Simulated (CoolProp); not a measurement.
Properties of CF3OCH3 (HFE-143m) along the isotherm 420 K.

Computed with CoolProp (reference Helmholtz-energy equation of state, Akasaka 2012).

```csv
p (MPa),phase,Z,cp (kJ/(kg K)),cv (kJ/(kg K)),speed of sound (m/s),isothermal compressibility (1/MPa)
0.8,gas,0.9430,1.163,1.051,185.2,1.328
1.6,gas,0.8825,1.219,1.066,175.6,0.7134
2.4,gas,0.8179,1.293,1.082,165.5,0.5188
3.2,gas,0.7485,1.400,1.099,155.0,0.4331
4,supercritical,0.6732,1.562,1.116,144.2,0.3955
4.8,supercritical,0.5922,1.822,1.134,134.4,0.3832
5.6,supercritical,0.5112,2.182,1.149,128.8,0.3645
6.4,supercritical,0.4476,2.421,1.154,132.5,0.2916
7.2,supercritical,0.4147,2.385,1.150,146.0,0.1957
```
